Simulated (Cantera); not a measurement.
A Cantera script and what it prints.

```python
import numpy as np
import cantera as ct

gas_names = """
    H H2O2
""".split()
cond_names = """
    NbO(s) NbO(L) Nb(cr) Nb(L)
""".split()


def load(file, names, dense=False):
    # The tables refer to 1 bar. Condensed volumes are neglected.
    table = {s.name: s for s in ct.Species.list_from_file(file)}
    out = []
    for n in names:
        d = dict(table[n].input_data)
        d["thermo"] = dict(d["thermo"], **{"reference-pressure": 1e5})
        if dense:
            d["equation-of-state"] = {"model": "constant-volume", "density": "1e6 g/cm^3"}
        out.append(ct.Species.from_dict(d))
    return out


species = {s.name: s for s in load("nasa_gas.yaml", gas_names) + load("nasa_condensed.yaml", cond_names)}
# Each term lists the table entries of one substance; the one whose range holds T is used.
reactions = {
    '2 NbO + 2 H(g) = 2 Nb + H2O2(g)':
        [(-2, ['NbO(s)', 'NbO(L)']), (-2, ['H']), (2, ['Nb(cr)', 'Nb(L)']), (1, ['H2O2'])],
}


def pick(names, T):
    return next(species[n] for n in names if species[n].thermo.min_temp <= T <= species[n].thermo.max_temp)


results = []
for label, terms in reactions.items():
    print(label)
    print("     T/K   dH/kJ  dS/(J/K)   dG/kJ   log10 K")
    for T in [1775, 1875, 1975, 2075, 2175, 2275, 2375]:
        used = [(nu, pick(names, T)) for nu, names in terms]
        dH = sum(nu * s.thermo.h(T) for nu, s in used) / 1e6
        dS = sum(nu * s.thermo.s(T) for nu, s in used) / 1e3
        dG = dH - T * dS / 1e3
        logK = -dG * 1e6 / (ct.gas_constant * T * np.log(10))
        results.append((label, T, dH, dS, dG, logK, [s.name for _, s in used]))
        print(f"{T:8g} {dH:8.1f} {dS:8.1f} {dG:8.1f} {logK:8.2f}")
```

It prints:

```
2 NbO + 2 H(g) = 2 Nb + H2O2(g)
     T/K   dH/kJ  dS/(J/K)   dG/kJ   log10 K
    1775    227.3    -64.7    342.2   -10.07
    1875    225.0    -66.0    348.7    -9.71
    1975    222.8    -67.1    355.3    -9.40
    2075    220.6    -68.2    362.1    -9.12
    2175    218.4    -69.2    369.0    -8.86
    2275     45.6   -147.4    381.0    -8.75
    2375     43.8   -148.2    395.8    -8.70
```

Standard-state values (1 bar) from the NASA 1993 polynomials, evaluated with Cantera. NbO: taken at fixed stoichiometry. Condensed species are held in their standard states even where they would react or evaporate.
